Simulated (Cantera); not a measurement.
**Reactions in the system C-Mg-N-O**

Source: NASA polynomial tables (part measured, part estimated), evaluated in Cantera. Values are per mole of reaction as written; species without (g) are pure solids or liquids, kept so even where they would boil at 1 bar.

2 Mg + NO2(g) + 2 CO2(g) ⇌ N(g) + 2 MgCO3

| T (K) | ΔH° (kJ) | ΔS° (J/K) | ΔG° (kJ) | log10 K |
|---|---|---|---|---|
| 473 | -993.9 | -437.6 | -786.9 | 86.90 |
| 573 | -990.4 | -430.8 | -743.5 | 67.78 |
| 673 | -986.1 | -424.0 | -700.8 | 54.39 |
| 773 | -981.3 | -417.3 | -658.7 | 44.51 |
| 873 | -976.1 | -411.0 | -617.3 | 36.93 |
